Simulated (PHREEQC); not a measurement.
PHREEQC input (ion-association model, phreeqc.dat):

```
SOLUTION 1
  temp 20
  units mol/kgw
  pH 7 charge
  Cl 0.01617
  Cu(2) 8.5e-05
END
```

Output:

```
Initial solution 1.

-----------------------------Solution composition------------------------------

	Elements           Molality       Moles

	Cl                1.617e-02   1.617e-02
	Cu(2)             8.500e-05   8.500e-05

----------------------------Description of solution----------------------------

                                       pH  =   1.843      Charge balance
                                       pe  =   4.000
    Specific Conductance (µS/cm,  20°C)  = 5569
                        Density (g/cm³)  =   0.99851
                               Volume (L)  =   1.00209
                        Activity of water  =   0.999
                 Ionic strength (mol/kgw)  =   1.625e-02
                       Mass of water (kg)  =   1.000e+00
                 Total alkalinity (eq/kg)  =  -1.600e-02
                       Temperature (°C)  =  20.00
                  Electrical balance (eq)  =   3.480e-18
 Percent error, 100*(Cat-|An|)/(Cat+|An|)  =   0.00
                               Iterations  =  11
                                  Total H  = 1.110284e+02
                                  Total O  = 5.550622e+01

----------------------------Distribution of species----------------------------

                                               Log       Log       Log    mole V
   Species          Molality    Activity  Molality  Activity     Gamma  cm³/mol

   H+              1.600e-02   1.436e-02    -1.796    -1.843    -0.047      0.00
   OH-             5.422e-13   4.763e-13   -12.266   -12.322    -0.056     -4.23
   H2O             5.551e+01   9.995e-01     1.744    -0.000     0.000     18.05
Cl            1.617e-02
   Cl-             1.617e-02   1.422e-02    -1.791    -1.847    -0.056     17.99
   CuCl+           1.754e-06   1.545e-06    -5.756    -5.811    -0.055      2.11
   CuCl2           1.113e-08   1.117e-08    -7.954    -7.952     0.002     24.79
   CuCl3-          5.849e-13   5.150e-13   -12.233   -12.288    -0.055     (0)
   CuCl4-2         5.333e-17   3.263e-17   -16.273   -16.486    -0.213     (0)
Cu(2)         8.500e-05
   Cu+2            8.323e-05   5.177e-05    -4.080    -4.286    -0.206    -26.30
   CuCl+           1.754e-06   1.545e-06    -5.756    -5.811    -0.055      2.11
   CuCl2           1.113e-08   1.117e-08    -7.954    -7.952     0.002     24.79
   CuOH+           4.091e-11   3.602e-11   -10.388   -10.443    -0.055     (0)
   CuCl3-          5.849e-13   5.150e-13   -12.233   -12.288    -0.055     (0)
   Cu(OH)2         5.218e-15   5.237e-15   -14.283   -14.281     0.002     (0)
   Cu2(OH)2+2      5.673e-16   3.427e-16   -15.246   -15.465    -0.219     (0)
   CuCl4-2         5.333e-17   3.263e-17   -16.273   -16.486    -0.213     (0)
   Cu(OH)3-        2.491e-26   2.196e-26   -25.604   -25.658    -0.055     (0)
   Cu(OH)4-2       5.046e-37   3.049e-37   -36.297   -36.516    -0.219     (0)
H(0)          3.061e-15
   H2              1.531e-15   1.536e-15   -14.815   -14.813     0.002     28.61
O(0)          0.000e+00
   O2              0.000e+00   0.000e+00   -64.396   -64.395     0.002     29.98

------------------------------Saturation indices-------------------------------

  Phase               SI** log IAP   log K(293 K,   1 atm)

  H2(g)           -11.73    -14.81   -3.09  H2
  H2O(g)           -1.63     -0.00    1.63  H2O
  O2(g)           -61.54    -64.39   -2.85  O2

**For a gas, SI = log10(fugacity). Fugacity = pressure * phi / 1 atm.
  For ideal gases, phi = 1.
```

No solid was allowed to form. Species that the database lacks are ignored. Rows of some solids may be left out of the saturation table. The pe isn't typed and stays at its default of 4, so the indices of metals, sulfur and redox gases mean little.
